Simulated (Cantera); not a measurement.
What does this Cantera script print?

```python
import numpy as np
import cantera as ct

gas_names = """
    C CCL CCL2 CCL3 CCL4 CH CHCL CHCL3 CH2 CH2CL2 CH3 CH3CL CH4 C2 C2CL2 C2CL4 C2CL6 C2H C2HCL
    C2H2,acetylene C2H2,vinylidene C2H3,vinyl C2H4 C2H5 C2H6 C3 C3H3,propargyl C3H4,allene C3H4,propyne
    C3H4,cyclo- C3H5,allyl C3H6,propylene C3H6,cyclo- C3H7,n-propyl C3H7,i-propyl C3H8 C4 C4H2
    C4H4,1,3-cyclo- C4H6,butadiene C4H6,2-butyne C4H6,cyclo- C4H8,1-butene C4H8,cis2-buten
    C4H8,tr2-butene C4H8,isobutene C4H8,cyclo- C4H9,n-butyl C4H9,i-butyl C4H9,s-butyl C4H9,t-butyl
    C4H10,isobutane C4H10,n-butane C5 C5H6,1,3cyclo- C5H8,cyclo- C5H10,1-pentene C5H10,cyclo-
    C5H11,pentyl C5H11,t-pentyl C5H12,n-pentane C5H12,i-pentane CH3C(CH3)2CH3 C6H2 C6H5,phenyl C6H6
    C6H10,cyclo- C6H12,1-hexene C6H12,cyclo- C6H13,n-hexyl C7H7,benzyl C7H8 C7H14,1-heptene
    C7H15,n-heptyl C7H16,n-heptane C8H8,styrene C8H10,ethylbenz C8H16,1-octene C8H17,n-octyl
    C8H18,isooctane C8H18,n-octane C9H19,n-nonyl C10H8,naphthale C10H21,n-decyl C12H9,o-bipheny
    C12H10,bipheny CL CL2 H HCL H2 Si SiC SiC2 SiC4H12 SiCL SiCL2 SiCL3 SiCL4 SiH SiHCL3 SiH2 SiH2CL2
    SiH3 SiH3CL SiH4 Si2 Si2C Si3
""".split()
cond_names = """
    C(gr) C6H6(L) C7H8(L) C8H18(L),n-octa Si(cr) Si(L) SiC(b)
""".split()


def load(file, names, dense=False):
    # The tables refer to 1 bar. Condensed volumes are neglected.
    table = {s.name: s for s in ct.Species.list_from_file(file)}
    out = []
    for n in names:
        d = dict(table[n].input_data)
        d["thermo"] = dict(d["thermo"], **{"reference-pressure": 1e5})
        if dense:
            d["equation-of-state"] = {"model": "constant-volume", "density": "1e6 g/cm^3"}
        out.append(ct.Species.from_dict(d))
    return out


gas = ct.Solution(thermo="ideal-gas", species=load("nasa_gas.yaml", gas_names))
cond = {s.name: ct.Solution(thermo="fixed-stoichiometry", species=[s], name=s.name)
        for s in load("nasa_condensed.yaml", cond_names, dense=True)}
atoms = {
    'SiHCl3': {'Si': 1, 'H': 1, 'CL': 3},
    'C2H4': {'C': 2, 'H': 4},
    'H2': {'H': 2},
}
top_T = {'C(gr)': 4500, 'SiC(b)': 3050}  # K; cautious upper limits of use, not melting points


def equilibrate(T, P, feed):
    n = {}
    for name, mol in feed.items():
        for a, k in atoms[name].items():
            n[a] = n.get(a, 0.0) + k * mol
    gas.TPX = T, P, n
    mass = sum(n.values()) * gas.mean_molecular_weight
    gas.equilibrate("TP")
    valid = [c for c in cond.values() if c.min_temp <= T <= top_T.get(c.name, c.max_temp)]
    mix = ct.Mixture([(gas, mass / gas.mean_molecular_weight)] + [(c, 0.0) for c in valid])
    mix.T, mix.P = T, P
    mix.equilibrate("TP", solver="vcs", rtol=1e-11, max_steps=5000)
    return mix


results = []
feed = {'SiHCl3': 1, 'C2H4': 0.011, 'H2': 13}  # mol
T = 2273  # K
P = 19000  # Pa
mix = equilibrate(T, P, feed)
results.append((T, P, feed, dict(zip(mix.species_names, mix.species_moles))))
print(gas.report(threshold=1e-05))
for i in range(1, mix.n_phases):
    print(f"{mix.phase(i).name:16s} {mix.phase_moles(i):12.5e} mol")
```

Result:

```
       temperature   2273 K
          pressure   19000 Pa
           density   0.0099934 kg/m^3
  mean mol. weight   9.9401 kg/kmol
   phase of matter   gas

                          1 kg             1 kmol
                     ---------------   ---------------
          enthalpy        5.3808e+06        5.3486e+07  J
   internal energy        3.4796e+06        3.4588e+07  J
           entropy             22766         2.263e+05  J/K
    Gibbs function       -4.6367e+07       -4.6089e+08  J
 heat capacity c_p              3592             35705  J/K
 heat capacity c_v            2755.5             27391  J/K

                      mass frac. Y      mole frac. X     chem. pot. / RT
                     ---------------   ---------------   ---------------
    C2H2,acetylene        0.00014257        5.4426e-05           -31.886
                CL         0.0068209         0.0019126           -24.494
                 H         0.0017644          0.017399            -10.88
               HCL           0.45511           0.12408           -35.374
                H2           0.16531           0.81508           -21.761
                Si          0.010875         0.0038491            -6.598
              SiCL          0.013745         0.0021505           -31.091
             SiCL2           0.33812          0.033954           -55.585
             SiCL3         0.0027288        0.00020176           -80.079
               SiH         0.0017098        0.00058417           -17.478
              SiH2         0.0010243        0.00033826           -28.359
               Si2        0.00039987        7.0763e-05           -13.196
              Si2C         0.0019712        0.00028738           -18.258
               Si3        0.00011351        1.3391e-05           -19.794
     [  +95 minor]        0.00016789        2.4083e-05

C(gr)             0.00000e+00 mol
Si(L)             3.46021e-01 mol
SiC(b)            1.56070e-02 mol
```

These are equilibrium values from Cantera (NASA tables, ideal gas, pure condensed phases), not measurements of a reactor. Mutual solubility and eutectic melting of coexisting phases are not modelled. The tables' values for SiCl, SiCl3 are old estimates; treat these amounts as uncertain. Gases not in the tables: Si2H6 and higher silanes.
